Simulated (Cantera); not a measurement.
Standard-state values (1 bar) from the NASA 1993 polynomials, evaluated with Cantera. Values are per mole of reaction as written; species without (g) are pure solids or liquids, kept so even where they would boil at 1 bar.

Between 1400 and 1850 K, where is each reaction favourable under standard conditions?
- O(g) + 2 CrN → 2 Cr + N₂O(g)
- Cr + 2 NO(g) → CrN + NO₂(g)
- 3 Cr₂N + 3 NO(g) → O₃(g) + 6 CrN


- O(g) + 2 CrN → 2 Cr + N₂O(g): ΔG° is 45 kJ at 1400 K and 42 kJ at 1850 K; it stays positive (K < 1). ΔH° is 59 kJ and ΔS° 9 J/K at 1850 K.
- Cr + 2 NO(g) → CrN + NO₂(g): ΔG° is -37 kJ at 1400 K and 35 kJ at 1850 K; it changes sign between 1600 and 1650 K. ΔH° is -261 kJ and ΔS° -160 J/K at 1850 K.
- 3 Cr₂N + 3 NO(g) → O₃(g) + 6 CrN: ΔG° is 26 kJ at 1400 K and 181 kJ at 1850 K; it stays positive (K < 1). ΔH° is -462 kJ and ΔS° -347 J/K at 1850 K.
